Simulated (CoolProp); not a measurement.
A single-stage vapour-compression cycle with the fluid: evaporating at 226.15 K (dew point), condensing at 274.15 K (bubble point), superheat 5 K, subcooling 8 K, compressor efficiency 0.75, no pressure losses. The same conditions are run with several fluids, on thermodynamics alone (safety and materials aside).

Computed with CoolProp (reference Helmholtz-energy equation of state of each fluid (nitrous oxide: Lemmon 2006; ammonia: Gao 2020; propane: Lemmon 2009; R1234ze(E): Thol 2016; ethylene: Smukala 2000; R22: Kamei 1995)).

| fluid | cooling COP | pressure ratio | discharge temperature (K) | refrigerating effect (kJ/kg) | volumetric capacity (kJ/m³) |
|---|---|---|---|---|---|
| nitrous oxide | 2.72 | 4.41 | 349.2 | … | 4590 |
| ammonia | 2.88 | 9.17 | 431.6 | 1240 | … |
| propane | 3.08 | 6.02 | 309.6 | … | 662 |
| R1234ze(E) | 3.08 | 9.01 | 299.8 | … | … |
| ethylene | 2.39 | 3.58 | … | 260 | 5350 |
| R22 | 3.05 | 6.85 | 338.1 | … | 680 |

**Question.** Complete the blanks.

**Answer.** 
- nitrous oxide, refrigerating effect (kJ/kg): 249
- ammonia, volumetric capacity (kJ/m³): 542
- propane, refrigerating effect (kJ/kg): 344
- R1234ze(E), refrigerating effect (kJ/kg): 164
- R1234ze(E), volumetric capacity (kJ/m³): 246
- ethylene, discharge temperature (K): 325.6
- R22, refrigerating effect (kJ/kg): 196
